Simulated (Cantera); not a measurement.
An adiabatic, constant-volume homogeneous reactor starts with CH4 : O2 : N2 = 1 : 3.33 : 12.5 (molar parts), at 1100 K and 8.19 atm. Integrator tolerance rtol = 1e-08.

Computed with Cantera and GRI-Mech 3.0 (53 species, 325 reactions).

Task: What does this change do: initial temperature 1100 to 975 K?

Result: 
```json
[
 {"quantity": "time of steepest temperature rise", "before": "17.1 ms", "after": "not reached"},
 {"quantity": "temperature at 0.100 s", "before": "2552 K", "after": "979 K"},
 {"quantity": "equilibrium temperature", "before": "2552 K", "after": "2471 K"},
 {"quantity": "x(CH4) at 0.100 s", "before": "<1e-12 (gas-phase equilibrium <1e-12)", "after": "0.0590 (gas-phase equilibrium <1e-12)"},
 {"quantity": "x(O2) at 0.100 s", "before": "0.0710 (gas-phase equilibrium 0.0710)", "after": "0.198 (gas-phase equilibrium 0.0720)"},
 {"quantity": "x(H2) at 0.100 s", "before": "0.000748 (gas-phase equilibrium 0.000748)", "after": "1.13e-5 (gas-phase equilibrium 0.000486)"},
 {"quantity": "x(H2O2) at 0.100 s", "before": "1.05e-6 (gas-phase equilibrium 1.05e-6)", "after": "4.10e-6 (gas-phase equilibrium 9.41e-7)"},
 {"quantity": "x(CH2CO) at 0.100 s", "before": "<1e-12 (gas-phase equilibrium <1e-12)", "after": "7.46e-10 (gas-phase equilibrium <1e-12)"},
 {"quantity": "x(NO) at 0.100 s", "before": "0.0142 (gas-phase equilibrium 0.0142)", "after": "<1e-12 (gas-phase equilibrium 0.0124)"}
]
```
Below about 1000 K GRI-Mech 3.0 lacks low-temperature oxidation paths.

Task: What does this change do: initial temperature 1100 to 998 K?

Result: 
```
quantity                                                              before                                      after
---------------------------------  -----------------------------------------  -----------------------------------------
time of steepest temperature rise                                    17.1 ms                                    88.4 ms
temperature at 0.100 s                                                2552 K                                     2486 K
equilibrium temperature                                               2552 K                                     2486 K
x(CH4) at 0.100 s                      <1e-12 (gas-phase equilibrium <1e-12)      <1e-12 (gas-phase equilibrium <1e-12)
x(O2) at 0.100 s                       0.0710 (gas-phase equilibrium 0.0710)      0.0718 (gas-phase equilibrium 0.0718)
x(H2) at 0.100 s                   0.000748 (gas-phase equilibrium 0.000748)  0.000529 (gas-phase equilibrium 0.000528)
x(H2O2) at 0.100 s                   1.05e-6 (gas-phase equilibrium 1.05e-6)    9.62e-7 (gas-phase equilibrium 9.61e-7)
x(CH2CO) at 0.100 s                    <1e-12 (gas-phase equilibrium <1e-12)      <1e-12 (gas-phase equilibrium <1e-12)
x(NO) at 0.100 s                       0.0142 (gas-phase equilibrium 0.0142)      0.0126 (gas-phase equilibrium 0.0127)
```
Below about 1000 K GRI-Mech 3.0 lacks low-temperature oxidation paths.
